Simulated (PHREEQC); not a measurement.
Predominance of Mn at 25 °C: total Mn 3e-06 mol/kgw, Cl 0.03, in an inert sodium salt; pH is set by adding NaOH or an inert acid, and the ionic strength runs from 0.091 to 0.62 mol/kgw over the map. No CO2 enters from the air. The second axis is log10 of total C(4) in mol/kgw; Mn is present as Mn(2), closed to oxygen. The run lets Rhodochrosite, Pyrochroite precipitate or redissolve, and no other solid.  Each point names the form that holds most of the Mn.

All values are PHREEQC results (ion-association model, wateq4f.dat), not measurements.

**Question.** At log total C(4) = -1.83, how does the predominant form change with pH (grid from 1 to 13, step 0.75)?

**Answer.** Mn+2 at pH 1 to 7; Rhodochrosite (solid) at pH 7.75 to 11.5; Pyrochroite (solid) at pH 12.25 to 13.

**Question.** At log total C(4) = -1, how does the predominant form change with pH (grid from 1 to 13, step 0.75)?

**Answer.** Mn+2 at pH 1 to 5.5; MnHCO3+ at pH 6.25 to 7; Rhodochrosite (solid) at pH 7.75 to 11.5; Pyrochroite (solid) at pH 12.25 to 13.

Phases and species missing from the database can't appear, and slow reactions may keep a real system off this map.
